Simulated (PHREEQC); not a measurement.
Part of a PHREEQC output (ion-association model, wateq4f.dat) (species under 1e-09 mol/kgw left out):

```
Initial solution 1.

-----------------------------Solution composition------------------------------

	Elements           Molality       Moles

	C(4)              9.300e-04   9.300e-04
	Fe(3)             4.700e-03   4.700e-03
	K                 3.200e-03   3.200e-03
	N(5)              1.410e-02   1.410e-02

----------------------------Description of solution----------------------------

                                       pH  =   2.967      Charge balance
                                       pe  =   4.000
                        Activity of water  =   1.000
                 Ionic strength (mol/kgw)  =   2.319e-02
                       Mass of water (kg)  =   1.000e+00
                 Total alkalinity (eq/kg)  =  -6.200e-03
                       Total CO2 (mol/kg)  =   9.300e-04
                       Temperature (°C)  =  20.00
                  Electrical balance (eq)  =   1.746e-12
 Percent error, 100*(Cat-|An|)/(Cat+|An|)  =   0.00
                               Iterations  =  10
                                  Total H  = 1.110181e+02
                                  Total O  = 5.555480e+01

----------------------------Distribution of species----------------------------

                                               Log       Log       Log    mole V
   Species          Molality    Activity  Molality  Activity     Gamma  cm³/mol

   H+              1.219e-03   1.079e-03    -2.914    -2.967    -0.053      0.00
   H2O             5.551e+01   9.996e-01     1.744    -0.000     0.000     18.05
C(4)          9.300e-04
   CO2             9.296e-04   9.346e-04    -3.032    -3.029     0.002     (0)
   HCO3-           4.132e-07   3.594e-07    -6.384    -6.444    -0.061     (0)
Fe(3)         4.700e-03
   FeOH+2          2.079e-03   1.179e-03    -2.682    -2.929    -0.247     (0)
   Fe+3            7.996e-04   2.658e-04    -3.097    -3.575    -0.478     (0)
   Fe2(OH)2+4      4.754e-04   4.613e-05    -3.323    -4.336    -1.013     (0)
   Fe(OH)2+        3.428e-04   2.981e-04    -3.465    -3.526    -0.061     (0)
   Fe3(OH)4+5      1.758e-04   4.593e-06    -3.755    -5.338    -1.583     (0)
   Fe(OH)3         2.835e-08   2.850e-08    -7.547    -7.545     0.002     (0)
K             3.200e-03
   K+              3.200e-03   2.754e-03    -2.495    -2.560    -0.065     (0)
N(5)          1.410e-02
   NO3-            1.410e-02   1.208e-02    -1.851    -1.918    -0.067     (0)

------------------------------Saturation indices-------------------------------

  Phase               SI** log IAP   log K(293 K,   1 atm)

  CO2(g)           -1.62     -3.03   -1.41  CO2
  Fe(OH)3(a)        0.43      5.32    4.89  Fe(OH)3
  Goethite          6.14      5.33   -0.82  FeOOH
  H2(g)           -13.93    -17.06   -3.13  H2
  H2O(g)           -1.64     -0.00    1.64  H2O
  Hematite         14.27     10.65   -3.62  Fe2O3
  Maghemite         4.26     10.65    6.39  Fe2O3
  O2(g)           -57.04    -59.90   -2.85  O2

**For a gas, SI = log10(fugacity). Fugacity = pressure * phi / 1 atm.
  For ideal gases, phi = 1.
```

### Question
What share of the Fe does its main species hold, and what mean charge does dissolved Fe carry?

### Answer
FeOH+2 holds 44 % of the Fe; over all its species the charge per Fe is 2.06.

No solid was allowed to form. Examples of supersaturated solids here: Fe(OH)3(a), Hematite (slow to form). Others may be too. Rows of some solids may be left out of the saturation table. The pe isn't typed and stays at its default of 4, so the indices of metals, sulfur and redox gases mean little.
